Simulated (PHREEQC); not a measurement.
0.4 mol of Pyrite (FeS2) reacts with 1 kg of water holding 0.83 mmol/kgw KCl at 25 °C by the database's rate law, with log area -0.4 (m² per mol), exponents 0.67, 0.5 (O2) and -0.11 (H+). O2 is buffered at 0.21 atm. CO2 from the air is kept out. Only these solids could form: Goethite, Sylvite, Jarosite-K.

Equilibrium calculation in PHREEQC: ion-association model, phreeqc.dat.

```json
[
 {"time (s)": "1000", "pH": "6.43", "dissolved Fe (mol/kgw)": "1.10e-13", "dissolved S (mol/kgw)": "1.78e-7", "Goethite (mol)": "8.92e-8"},
 {"time (s)": "1580", "pH": "6.26", "dissolved Fe (mol/kgw)": "1.49e-13", "dissolved S (mol/kgw)": "2.74e-7", "Goethite (mol)": "1.37e-7"},
 {"time (s)": "2510", "pH": "6.08", "dissolved Fe (mol/kgw)": "2.11e-13", "dissolved S (mol/kgw)": "4.21e-7", "Goethite (mol)": "2.10e-7"},
 {"time (s)": "3980", "pH": "5.90", "dissolved Fe (mol/kgw)": "3.06e-13", "dissolved S (mol/kgw)": "6.43e-7", "Goethite (mol)": "3.22e-7"},
 {"time (s)": "6310", "pH": "5.72", "dissolved Fe (mol/kgw)": "4.51e-13", "dissolved S (mol/kgw)": "9.80e-7", "Goethite (mol)": "4.90e-7"},
 {"time (s)": "10000", "pH": "5.54", "dissolved Fe (mol/kgw)": "6.72e-13", "dissolved S (mol/kgw)": "1.49e-6", "Goethite (mol)": "7.45e-7"},
 {"time (s)": "15800", "pH": "5.36", "dissolved Fe (mol/kgw)": "___", "dissolved S (mol/kgw)": "2.26e-6", "Goethite (mol)": "1.13e-6"},
 {"time (s)": "25100", "pH": "5.18", "dissolved Fe (mol/kgw)": "1.53e-12", "dissolved S (mol/kgw)": "3.44e-6", "Goethite (mol)": "1.72e-6"},
 {"time (s)": "39800", "pH": "5.00", "dissolved Fe (mol/kgw)": "2.33e-12", "dissolved S (mol/kgw)": "5.21e-6", "Goethite (mol)": "2.61e-6"},
 {"time (s)": "63100", "pH": "4.81", "dissolved Fe (mol/kgw)": "3.58e-12", "dissolved S (mol/kgw)": "7.91e-6", "Goethite (mol)": "3.96e-6"},
 {"time (s)": "100000", "pH": "4.63", "dissolved Fe (mol/kgw)": "5.55e-12", "dissolved S (mol/kgw)": "1.20e-5", "Goethite (mol)": "6.00e-6"},
 {"time (s)": "158000", "pH": "4.46", "dissolved Fe (mol/kgw)": "8.69e-12", "dissolved S (mol/kgw)": "1.81e-5", "Goethite (mol)": "9.06e-6"},
 {"time (s)": "251000", "pH": "4.27", "dissolved Fe (mol/kgw)": "___", "dissolved S (mol/kgw)": "2.75e-5", "Goethite (mol)": "1.38e-5"},
 {"time (s)": "398000", "pH": "4.09", "dissolved Fe (mol/kgw)": "2.27e-11", "dissolved S (mol/kgw)": "4.17e-5", "Goethite (mol)": "2.09e-5"},
 {"time (s)": "631000", "pH": "3.92", "dissolved Fe (mol/kgw)": "___", "dissolved S (mol/kgw)": "6.32e-5", "Goethite (mol)": "3.16e-5"},
 {"time (s)": "1000000", "pH": "3.74", "dissolved Fe (mol/kgw)": "6.74e-11", "dissolved S (mol/kgw)": "9.58e-5", "Goethite (mol)": "4.79e-5"}
]
```

**Question.** Fill in the missing entries.

**Answer.** 
- 15800, dissolved Fe (mol/kgw): 1.01e-12
- 251000, dissolved Fe (mol/kgw): 1.39e-11
- 631000, dissolved Fe (mol/kgw): 3.83e-11
